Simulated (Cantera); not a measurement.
# Dilute partial oxidation

A perfectly stirred reactor is fed with 1.44 % C₂H₄, 3.06 % O₂, 89.9 % N₂, 5.58 % H₂, equivalence ratio 2.3, at 6080 Torr; it is held at 1275 K, and followed from long to short residence time.

Detailed kinetics in Cantera: GRI-Mech 3.0 (53 species, 325 reactions). GRI-Mech 3.0 was tuned for natural gas; its chemistry of ethylene as a main component is partial and can be far from experiment. The temperature is held fixed by assumption; the heat of reaction is taken as removed at once.

| τ (s) | x C₂H₄ | x O₂ | x H₂O₂ | x NO | x HCO | x C₂H₂ | x CH₂ |
|---|---|---|---|---|---|---|---|
| 1.0 | 0.00105 | 0.000411 | 2.08e-8 | 2.14e-10 | 1.12e-9 | 0.000636 | 2.92e-10 |
| 0.60 | 0.00109 | 0.000530 | 3.14e-8 | 2.73e-10 | 1.71e-9 | 0.000611 | 4.38e-10 |
| 0.35 | 0.00114 | 0.000693 | 4.82e-8 | 3.48e-10 | 2.70e-9 | 0.000581 | 6.72e-10 |
| 0.20 | 0.00120 | 0.000914 | 7.47e-8 | 4.43e-10 | 4.39e-9 | 0.000547 | 1.05e-9 |
| 0.12 | 0.00128 | 0.00118 | 1.11e-7 | 5.49e-10 | 6.87e-9 | 0.000514 | 1.56e-9 |
| 0.068 | 0.00139 | 0.00156 | 1.74e-7 | 6.93e-10 | 1.14e-8 | 0.000476 | 2.40e-9 |
| 0.040 | 0.00152 | 0.00202 | 2.66e-7 | 8.57e-10 | 1.82e-8 | 0.000439 | 3.56e-9 |
| 0.023 | 0.00170 | 0.00265 | 4.19e-7 | 1.06e-9 | 2.98e-8 | 0.000402 | 5.29e-9 |
| 0.013 | 0.00193 | 0.00348 | 6.76e-7 | 1.29e-9 | 4.90e-8 | 0.000366 | 7.85e-9 |
| 0.0078 | 0.00219 | 0.00442 | 1.05e-6 | 1.52e-9 | 7.60e-8 | 0.000338 | 1.10e-8 |
| 0.0045 | 0.00255 | 0.00568 | 1.70e-6 | 1.76e-9 | 1.20e-7 | 0.000311 | 1.57e-8 |
x: mole fraction; the columns are a selection and need not sum to one.
